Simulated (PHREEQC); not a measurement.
PHREEQC input (ion-association model, phreeqc.dat):

```
SOLUTION 1
  temp 20
  units mol/kgw
  pH 7 charge
  K 0.891
  C(4) 4.9e-06
  P 0.27
END
```

Output (species under 1e-10 mol/kgw left out):

```
Initial solution 1.

-----------------------------Solution composition------------------------------

	Elements           Molality       Moles

	C(4)              4.900e-06   4.900e-06
	K                 8.910e-01   8.910e-01
	P                 2.700e-01   2.700e-01

----------------------------Description of solution----------------------------

                                       pH  =  12.845      Charge balance
                                       pe  =   4.000
    Specific Conductance (µS/cm,  20°C)  = 49716
                        Density (g/cm³)  =   1.05459
                               Volume (L)  =   1.00699
                        Activity of water  =   0.979
                 Ionic strength (mol/kgw)  =   1.689e+00
                       Mass of water (kg)  =   1.000e+00
                 Total alkalinity (eq/kg)  =   6.210e-01
                       Total CO2 (mol/kg)  =   4.900e-06
                       Temperature (°C)  =  20.00
                  Electrical balance (eq)  =  -1.332e-15
 Percent error, 100*(Cat-|An|)/(Cat+|An|)  =  -0.00
                               Iterations  =  11
                                  Total H  = 1.111037e+02
                                  Total O  = 5.667235e+01

----------------------------Distribution of species----------------------------

                                               Log       Log       Log    mole V
   Species          Molality    Activity  Molality  Activity     Gamma  cm³/mol

   OH-             8.612e-02   4.690e-02    -1.065    -1.329    -0.264     -1.35
   H2O             5.551e+01   9.788e-01     1.744    -0.009     0.000     18.05
C(4)          4.900e-06
   CO3-2           4.896e-06   7.817e-07    -5.310    -6.107    -0.797      0.12
   HCO3-           4.195e-09   2.652e-09    -8.377    -8.576    -0.199     29.55
K             8.910e-01
   K+              8.900e-01   5.139e-01    -0.051    -0.289    -0.239     10.05
   KHPO4-          9.552e-04   6.038e-04    -3.020    -3.219    -0.199     41.41
P             2.700e-01
   PO4-3           2.649e-01   1.718e-03    -0.577    -2.765    -2.188    -14.08
   HPO4-2          4.170e-03   6.026e-04    -2.380    -3.220    -0.840     11.42
   KHPO4-          9.552e-04   6.038e-04    -3.020    -3.219    -0.199     41.41
   H2PO4-          2.257e-09   1.427e-09    -8.646    -8.846    -0.199     36.24

------------------------------Saturation indices-------------------------------

  Phase               SI** log IAP   log K(293 K,   1 atm)

  CO2(g)          -13.62    -15.03   -1.41  CO2
  H2(g)           -33.73    -36.82   -3.09  H2
  H2O(g)           -1.64     -0.01    1.63  H2O
  O2(g)           -17.55    -20.40   -2.85  O2

**For a gas, SI = log10(fugacity). Fugacity = pressure * phi / 1 atm.
  For ideal gases, phi = 1.
```

Precipitation was switched off in this run. Ionic strength above about 0.7 mol/kgw puts this run outside the model's range. Rows of some solids may be left out of the saturation table. The pe isn't typed and stays at its default of 4, so the indices of metals, sulfur and redox gases mean little.
